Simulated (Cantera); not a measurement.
Cantera run, input and output.

```python
import numpy as np
import cantera as ct

gas = ct.Solution("gri30.yaml")
gas.TPX = 1100, 500000, {'CH4': 1, 'C2H6': 0.12, 'C3H8': 0.11, 'O2': 2.48, 'N2': 9.31, 'CO2': 2.5}
reactor = ct.IdealGasConstPressureReactor(gas, energy="on", clone=False)
net = ct.ReactorNet([reactor])
net.rtol, net.atol = 1e-08, 1e-16
show = ['CH4', 'C2H6', 'C3H8', 'N2O', 'H2O2', 'CH2CO']
times = np.geomspace(4e-06, 0.5, 12)

steps = ct.SolutionArray(gas, extra=["t"])
rows = []
print(f"{'t/s':>10s}{'T/K':>9s}{'P/Pa':>11s}" + "".join(f"{s:>11s}" for s in show))
for t in times:
    while net.time < t:
        t_next = net.step()
        steps.append(gas.state, t=t_next)
    rows.append([np.interp(t, steps.t, y) for y in (steps.T, steps.P, *steps(*show).X.T)])
    print(f"{t:10.3e}{rows[-1][0]:9.1f}{rows[-1][1]:11.4g}" + "".join(f"{x:11.3e}" for x in rows[-1][2:]))
rate = np.gradient(steps.T, steps.t)
print("integrator steps:", len(steps.t))
if steps.T.max() > steps.T[0] + 200:
    print(f"time of steepest temperature rise: {steps.t[rate.argmax()]:.4e} s")
gas.TPX = 1100, 500000, {'CH4': 1, 'C2H6': 0.12, 'C3H8': 0.11, 'O2': 2.48, 'N2': 9.31, 'CO2': 2.5}
gas.equilibrate("HP")
print(f"equilibrium (HP): T = {gas.T:.1f} K  " + "  ".join(f"{s} {gas[s].X[0]:.3e}" for s in show))
```

It prints:

```
       t/s      T/K       P/Pa        CH4       C2H6       C3H8        N2O       H2O2      CH2CO
 4.000e-06   1100.0      5e+05  6.443e-02  7.732e-03  7.088e-03  1.226e-16  2.232e-11  8.753e-18
 1.163e-05   1100.0      5e+05  6.443e-02  7.732e-03  7.088e-03  1.042e-15  2.283e-10  3.321e-16
 3.379e-05   1100.0      5e+05  6.443e-02  7.732e-03  7.088e-03  9.102e-15  2.096e-09  1.008e-14
 9.820e-05   1100.0      5e+05  6.443e-02  7.732e-03  7.087e-03  8.366e-14  1.853e-08  3.091e-13
 2.854e-04   1100.0      5e+05  6.443e-02  7.731e-03  7.087e-03  8.369e-13  1.592e-07  1.184e-11
 8.295e-04   1100.0      5e+05  6.443e-02  7.725e-03  7.080e-03  9.174e-12  1.272e-06  9.982e-10
 2.411e-03   1101.0      5e+05  6.430e-02  7.629e-03  6.973e-03  9.536e-11  7.587e-06  2.188e-07
 7.007e-03   2403.1      5e+05  1.629e-14  1.418e-27  2.621e-40  1.379e-07  9.162e-08  2.661e-16
 2.037e-02   2406.5      5e+05  2.063e-14  1.672e-27  3.297e-40  1.233e-07  7.076e-08  2.680e-16
 5.919e-02   2404.4      5e+05  2.124e-14  1.757e-27  3.536e-40  1.273e-07  6.932e-08  2.736e-16
 1.720e-01   2404.4      5e+05  2.124e-14  1.759e-27  3.540e-40  1.274e-07  6.930e-08  2.737e-16
 5.000e-01   2404.4      5e+05  2.124e-14  1.759e-27  3.540e-40  1.274e-07  6.930e-08  2.737e-16
integrator steps: 2280
time of steepest temperature rise: 6.7085e-03 s
equilibrium (HP): T = 2404.4 K  CH4 2.466e-14  C2H6 2.212e-27  C3H8 4.457e-40  N2O 1.274e-07  H2O2 6.930e-08  CH2CO 2.961e-16
```

Detailed kinetics in Cantera: GRI-Mech 3.0 (53 species, 325 reactions).
